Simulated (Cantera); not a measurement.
Cantera run:

```python
import numpy as np
import cantera as ct

gas_names = """
    C CCL CCLF3 CCL2 CCL2F2 CCL3 CCL3F CCL4 CF CF2 CF3 CF4 CH CHCL CHCLF2 CHCL2F CHCL3 CHF3 CH2 CH2CLF
    CH2CL2 CH2F2 CH3 CH3CL CH3F CH4 C2 C2CL2 C2CL4 C2CL6 C2F2 C2F4 C2H C2HCL C2HF C2H2,acetylene
    C2H2,vinylidene C2H3,vinyl C2H4 C2H5 C2H6 C3 C3H3,propargyl C3H4,allene C3H4,propyne C3H4,cyclo-
    C3H5,allyl C3H6,propylene C3H6,cyclo- C3H7,n-propyl C3H7,i-propyl C3H8 C4 C4H2 C4H4,1,3-cyclo-
    C4H6,butadiene C4H6,2-butyne C4H6,cyclo- C4H8,1-butene C4H8,cis2-buten C4H8,tr2-butene
    C4H8,isobutene C4H8,cyclo- C4H9,n-butyl C4H9,i-butyl C4H9,s-butyl C4H9,t-butyl C4H10,isobutane
    C4H10,n-butane C5 C5H6,1,3cyclo- C5H8,cyclo- C5H10,1-pentene C5H10,cyclo- C5H11,pentyl
    C5H11,t-pentyl C5H12,n-pentane C5H12,i-pentane CH3C(CH3)2CH3 C6H2 C6H5,phenyl C6H6 C6H10,cyclo-
    C6H12,1-hexene C6H12,cyclo- C6H13,n-hexyl C7H7,benzyl C7H8 C7H14,1-heptene C7H15,n-heptyl
    C7H16,n-heptane C8H8,styrene C8H10,ethylbenz C8H16,1-octene C8H17,n-octyl C8H18,isooctane
    C8H18,n-octane C9H19,n-nonyl C10H8,naphthale C10H21,n-decyl C12H9,o-bipheny C12H10,bipheny CL CLF
    CLF3 CL2 F F2 H HCL HF H2 H2F2 H3F3 H4F4 H5F5 H6F6 H7F7
""".split()
cond_names = """
    C(gr) C6H6(L) C7H8(L) C8H18(L),n-octa
""".split()


def load(file, names, dense=False):
    # The tables refer to 1 bar. Condensed volumes are neglected.
    table = {s.name: s for s in ct.Species.list_from_file(file)}
    out = []
    for n in names:
        d = dict(table[n].input_data)
        d["thermo"] = dict(d["thermo"], **{"reference-pressure": 1e5})
        if dense:
            d["equation-of-state"] = {"model": "constant-volume", "density": "1e6 g/cm^3"}
        out.append(ct.Species.from_dict(d))
    return out


gas = ct.Solution(thermo="ideal-gas", species=load("nasa_gas.yaml", gas_names))
cond = {s.name: ct.Solution(thermo="fixed-stoichiometry", species=[s], name=s.name)
        for s in load("nasa_condensed.yaml", cond_names, dense=True)}
atoms = {
    'C2F6': {'C': 2, 'F': 6},
    'HCl': {'H': 1, 'CL': 1},
}
top_T = {'C(gr)': 4500}  # K; cautious upper limits of use, not melting points


def equilibrate(T, P, feed):
    n = {}
    for name, mol in feed.items():
        for a, k in atoms[name].items():
            n[a] = n.get(a, 0.0) + k * mol
    gas.TPX = T, P, n
    mass = sum(n.values()) * gas.mean_molecular_weight
    gas.equilibrate("TP")
    valid = [c for c in cond.values() if c.min_temp <= T <= top_T.get(c.name, c.max_temp)]
    mix = ct.Mixture([(gas, mass / gas.mean_molecular_weight)] + [(c, 0.0) for c in valid])
    mix.T, mix.P = T, P
    mix.equilibrate("TP", solver="vcs", rtol=1e-11, max_steps=5000)
    return mix


results = []
feed = {'C2F6': 1, 'HCl': 0.4}  # mol
T = 3450  # K
P = 2.9  # Pa
mix = equilibrate(T, P, feed)
results.append((T, P, feed, dict(zip(mix.species_names, mix.species_moles))))
print(gas.report(threshold=0.0001))
for i in range(1, mix.n_phases):
    print(f"{mix.phase(i).name:16s} {mix.phase_moles(i):12.5e} mol")
```

It prints:

```
       temperature   3450 K
          pressure   2.9 Pa
           density   1.7559e-06 kg/m^3
  mean mol. weight   17.368 kg/kmol
   phase of matter   gas

                          1 kg             1 kmol
                     ---------------   ---------------
          enthalpy        1.7191e+07        2.9857e+08  J
   internal energy        1.5539e+07        2.6989e+08  J
           entropy             17479        3.0357e+05  J/K
    Gibbs function        -4.311e+07       -7.4874e+08  J
 heat capacity c_p            1216.5             21128  J/K
 heat capacity c_v            737.75             12813  J/K

                      mass frac. Y      mole frac. X     chem. pot. / RT
                     ---------------   ---------------   ---------------
                 C           0.15597           0.22553           -9.8157
                CF        0.00098513        0.00055176           -40.976
                C2         0.0010271        0.00074258           -19.631
                CL          0.092925          0.045527           -33.277
                 F           0.74613            0.6821            -31.16
                 H         0.0026273          0.045269           -23.578
                HF        0.00029558         0.0002566           -54.739
     [ +111 minor]        4.4676e-05        2.1788e-05

C(gr)             0.00000e+00 mol
```

Method: chemical equilibrium by Gibbs-energy minimisation in Cantera with the NASA 1993 tables (ideal gas, pure condensed phases). The feed counts by its element totals alone.
